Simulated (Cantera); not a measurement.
A Cantera script and what it prints.

```python
import numpy as np
import cantera as ct

gas_names = [...]  # 139 gases of nasa_gas.yaml made of C, H, N, O, Ti
cond_names = """
    C(gr) C6H6(L) C7H8(L) C8H18(L),n-octa H2O(s) H2O(L) Ti(a) Ti(b) Ti(L) TiC(s) TiC(L) TiN(s) TiN(L)
    TiO(a) TiO(b) TiO(L) TiO2(ru) TiO2(L) Ti2O3(a) Ti2O3(b) Ti2O3(L) Ti3O5(a) Ti3O5(b) Ti3O5(L) Ti4O7(s)
    Ti4O7(L)
""".split()


# ... load() reads the species with a 1 bar reference pressure and builds the phases ...
atoms = {
    'Ti(OiPr)4': {'Ti': 1, 'C': 12, 'H': 28, 'O': 4},
    'NH3': {'N': 1, 'H': 3},
    'H2': {'H': 2},
}
top_T = {'C(gr)': 4500}  # K; cautious upper limits of use, not melting points


# ... equilibrate(T, P, feed) seeds the gas with the atoms and calls Mixture.equilibrate('TP', solver="vcs", rtol=1e-11, max_steps=5000) ...
results = []
feed = {'Ti(OiPr)4': 1, 'NH3': 4.6, 'H2': 170}  # mol
P = 1400  # Pa
for T in [1123, 1273, 1423, 1573, 1723, 1873, 2023, 2173]:
    mix = equilibrate(T, P, feed)
    results.append((T, P, feed, dict(zip(mix.species_names, mix.species_moles))))

top = {s: max(r[3][s] / sum(r[3][g] for g in gas_names) for r in results) for s in gas_names}
cols = sorted((s for s in top if top[s] > 0.001), key=lambda s: -top[s])[:8]
seen = [c for c in cond_names if any(r[3].get(c, 0) > 1e-12 for r in results)]
print("log10 of partial pressures in bar; condensed amounts in mol")
print(f"{'T/K':>10s}" + "".join(f"{s[:9]:>10s}" for s in cols + seen))
for T, P, feed, n in results:
    ng = sum(n[g] for g in gas_names)
    print(f"{T:10.4g}" + "".join(f"{np.log10(max(n[s] / ng * P / 1e5, 1e-99)):10.3f}" for s in cols)
          + "".join(f"{n.get(c, 0):10.4g}" for c in seen))
```

Output:

```
log10 of partial pressures in bar; condensed amounts in mol
       T/K        H2         H        CO        N2       HCN C2H2,acet     C(gr)    TiC(s)    TiN(s)
      1123    -1.867    -8.304    -3.546    -3.892    -7.404    -9.524     7.927         0         1
      1273    -1.867    -7.080    -3.546    -3.893    -6.677    -8.297     7.973         0         1
      1423    -1.868    -6.112    -3.547    -3.788    -6.053    -7.332     6.976         1         0
      1573    -1.868    -5.325    -3.547    -3.791    -5.592    -6.553     6.951         1         0
      1723    -1.869    -4.673    -3.547    -3.796    -5.215    -5.912     6.874         1         0
      1873    -1.871    -4.126    -3.548    -3.806    -4.902    -5.376     6.695         1         0
      2023    -1.876    -3.659    -3.550    -3.824    -4.642    -4.925     6.318         1         0
      2173    -1.887    -3.260    -3.555    -3.854    -4.430    -4.544     5.599    0.9998         0
```

Method: chemical equilibrium by Gibbs-energy minimisation in Cantera with the NASA 1993 tables (ideal gas, pure condensed phases). The feed counts by its element totals alone. TiN, TiC: taken at fixed stoichiometry. Condensed phases not in the tables: solid solutions among these carbides, nitrides and lower oxides.
